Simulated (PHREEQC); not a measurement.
PHREEQC input (ion-association model, wateq4f.dat):

```
SOLUTION 1
  temp 25
  units mol/kgw
  pH 7 charge
  S(6) 0.076
  Fe(2) 0.023
  Cl 0.476
  Cu(2) 0.23
  Na 0.106
END
```

Output (species under 1e-10 mol/kgw left out):

```
Initial solution 1.

-----------------------------Solution composition------------------------------

	Elements           Molality       Moles

	Cl                4.760e-01   4.760e-01
	Cu(2)             2.300e-01   2.300e-01
	Fe(2)             2.300e-02   2.300e-02
	Na                1.060e-01   1.060e-01
	S(6)              7.600e-02   7.600e-02

----------------------------Description of solution----------------------------

                                       pH  =   2.135      Charge balance
                                       pe  =   4.000
                        Activity of water  =   0.986
                 Ionic strength (mol/kgw)  =   6.994e-01
                       Mass of water (kg)  =   1.000e+00
                 Total alkalinity (eq/kg)  =  -1.600e-02
                       Temperature (°C)  =  25.00
                  Electrical balance (eq)  =   1.869e-14
 Percent error, 100*(Cat-|An|)/(Cat+|An|)  =   0.00
                               Iterations  =   8
                                  Total H  = 1.110284e+02
                                  Total O  = 5.581022e+01

----------------------------Distribution of species----------------------------

                                               Log       Log       Log    mole V
   Species          Molality    Activity  Molality  Activity     Gamma  cm³/mol

   H+              9.727e-03   7.331e-03    -2.012    -2.135    -0.123      0.00
   H2O             5.551e+01   9.858e-01     1.744    -0.006     0.000     18.07
Cl            4.760e-01
   Cl-             4.279e-01   2.657e-01    -0.369    -0.576    -0.207     (0)
   CuCl+           3.988e-02   2.498e-02    -1.399    -1.602    -0.203     (0)
   CuCl2           3.033e-03   3.564e-03    -2.518    -2.448     0.070     (0)
   FeCl+           2.181e-03   1.442e-03    -2.661    -2.841    -0.180     (0)
   CuCl3-          5.363e-06   3.359e-06    -5.271    -5.474    -0.203     (0)
   CuCl4-2         2.341e-08   4.472e-09    -7.631    -8.349    -0.719     (0)
Cu(2)         2.300e-01
   Cu+2            1.540e-01   3.493e-02    -0.813    -1.457    -0.644     (0)
   CuCl+           3.988e-02   2.498e-02    -1.399    -1.602    -0.203     (0)
   CuSO4           3.310e-02   3.888e-02    -1.480    -1.410     0.070     (0)
   CuCl2           3.033e-03   3.564e-03    -2.518    -2.448     0.070     (0)
   CuCl3-          5.363e-06   3.359e-06    -5.271    -5.474    -0.203     (0)
   CuOH+           7.501e-08   4.698e-08    -7.125    -7.328    -0.203     (0)
   CuCl4-2         2.341e-08   4.472e-09    -7.631    -8.349    -0.719     (0)
   Cu2(OH)2+2      3.061e-09   9.657e-10    -8.514    -9.015    -0.501     (0)
Fe(2)         2.300e-02
   Fe+2            1.733e-02   3.931e-03    -1.761    -2.405    -0.644     (0)
   FeSO4           3.244e-03   3.811e-03    -2.489    -2.419     0.070     (0)
   FeCl+           2.181e-03   1.442e-03    -2.661    -2.841    -0.180     (0)
   FeHSO4+         2.450e-04   1.836e-04    -3.611    -3.736    -0.125     (0)
   FeOH+           2.529e-10   1.672e-10    -9.597    -9.777    -0.180     (0)
Na            1.060e-01
   Na+             1.030e-01   7.282e-02    -0.987    -1.138    -0.151     (0)
   NaSO4-          2.955e-03   1.990e-03    -2.529    -2.701    -0.172     (0)
S(6)          7.600e-02
   CuSO4           3.310e-02   3.888e-02    -1.480    -1.410     0.070     (0)
   SO4-2           3.043e-02   5.452e-03    -1.517    -2.263    -0.747     (0)
   HSO4-           6.028e-03   3.885e-03    -2.220    -2.411    -0.191     (0)
   FeSO4           3.244e-03   3.811e-03    -2.489    -2.419     0.070     (0)
   NaSO4-          2.955e-03   1.990e-03    -2.529    -2.701    -0.172     (0)
   FeHSO4+         2.450e-04   1.836e-04    -3.611    -3.736    -0.125     (0)

------------------------------Saturation indices-------------------------------

  Phase               SI** log IAP   log K(298 K,   1 atm)

  Antlerite        -6.41      1.88    8.29  Cu3(OH)4SO4
  Atacamite        -4.44      2.90    7.34  Cu2(OH)3Cl
  Brochantite     -10.66      4.68   15.34  Cu4(OH)6SO4
  Chalcanthite     -1.11     -3.75   -2.64  CuSO4:5H2O
  Cu(OH)2          -5.84      2.80    8.64  Cu(OH)2
  CuOCuSO4        -12.44     -0.91   11.53  CuO:CuSO4
  CuSO4            -6.73     -3.72    3.01  CuSO4
  H2(g)           -12.27    -15.42   -3.15  H2
  H2O(g)           -1.52     -0.01    1.51  H2O
  Halite           -3.30     -1.71    1.58  NaCl
  Langite         -12.11      4.68   16.79  Cu4(OH)6SO4:H2O
  Melanothallite   -6.34     -2.61    3.73  CuCl2
  Melanterite      -2.50     -4.71   -2.21  FeSO4:7H2O
  Mirabilite       -3.49     -4.60   -1.11  Na2SO4:10H2O
  O2(g)           -58.66    -61.55   -2.89  O2
  Tenorite         -4.81      2.81    7.62  CuO
  Thenardite       -4.36     -4.54   -0.18  Na2SO4

**For a gas, SI = log10(fugacity). Fugacity = pressure * phi / 1 atm.
  For ideal gases, phi = 1.
```

This is a speciation only: nothing precipitates in the calculation. Rows of some solids may be left out of the saturation table. The pe isn't typed and stays at its default of 4, so the indices of metals, sulfur and redox gases mean little.
